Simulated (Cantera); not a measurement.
Source: NASA polynomial tables (part measured, part estimated), evaluated in Cantera. Values are per mole of reaction as written; species without (g) are pure solids or liquids, kept so even where they would boil at 1 bar. VN, VO: taken at fixed stoichiometry.

2 VO₂(g) + O(g) = V₂O₅

```csv
T (K),ΔH° (kJ),ΔS° (J/K),ΔG° (kJ),log10 K
1825,-1193.3,-410.1,-444.9,12.73
1875,[?],[?],[?],[?]
1925,[?],[?],[?],[?]
1975,[?],[?],[?],[?]
2025,[?],[?],[?],[?]
```

Some entries are withheld; supply them.


- 1875, ΔH° (kJ): -1190.6
- 1875, ΔS° (J/K): -408.6
- 1875, ΔG° (kJ): -424.4
- 1875, log10 K: 11.82
- 1925, ΔH° (kJ): -1187.8
- 1925, ΔS° (J/K): -407.2
- 1925, ΔG° (kJ): -404.0
- 1925, log10 K: 10.96
- 1975, ΔH° (kJ): -1185.1
- 1975, ΔS° (J/K): -405.8
- 1975, ΔG° (kJ): -383.7
- 1975, log10 K: 10.15
- 2025, ΔH° (kJ): -1182.4
- 2025, ΔS° (J/K): -404.4
- 2025, ΔG° (kJ): -363.4
- 2025, log10 K: 9.37
